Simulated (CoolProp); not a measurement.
The numbers come from the reference Helmholtz-energy equation of state, Akasaka 2012 in CoolProp.

### Question
For CF3OCH3 (HFE-143m), give the phase and the cp (kJ/(kg K)) at 415 K and 0.0228 MPa; 415 K and 1.39 MPa; 415 K and 3.16 MPa.

### Answer
- 415 K and 0.0228 MPa: gas; cp 1.11
- 415 K and 1.39 MPa: gas; cp 1.20
- 415 K and 3.16 MPa: gas; cp 1.41
